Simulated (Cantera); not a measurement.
A perfectly stirred reactor is fed with 0.814 % C2H4, 1.08 % O2, 98.1 % N2, equivalence ratio 2.3, at 1.01 bar; it is held at 923 K, and followed from long to short residence time.

Cantera simulation using GRI-Mech 3.0 (53 species, 325 reactions); the numbers are that mechanism's predictions, not measurements. GRI-Mech 3.0 was tuned for natural gas; its chemistry of ethylene as a main component is partial and can be far from experiment.

x: mole fraction; the columns are a selection and need not sum to one.

| τ (s) | x C2H4 | x O2 | x C2H6 | x H | x NO | x NO2 |
|---|---|---|---|---|---|---|
| 1.8 | ? | 0.00121 | 5.73e-5 | 1.67e-7 | 2.74e-12 | 2.05e-12 |
| 0.37 | ? | 0.00276 | 2.91e-5 | 2.77e-7 | 2.62e-12 | 3.33e-12 |
| 0.076 | ? | 0.00808 | 3.95e-6 | 1.53e-7 | <1e-12 | <1e-12 |
| 0.015 | 0.00814 | 0.0108 | <1e-12 | <1e-12 | <1e-12 | <1e-12 |
| 0.0031 | 0.00814 | 0.0108 | <1e-12 | <1e-12 | <1e-12 | <1e-12 |
| 0.00063 | 0.00814 | 0.0108 | <1e-12 | <1e-12 | <1e-12 | <1e-12 |
| 0.00013 | 0.00814 | 0.0108 | <1e-12 | <1e-12 | <1e-12 | <1e-12 |

Question: What belongs in the gaps?

Answer: 
- 1.8, x C2H4: 0.00280
- 0.37, x C2H4: 0.00375
- 0.076, x C2H4: 0.00654
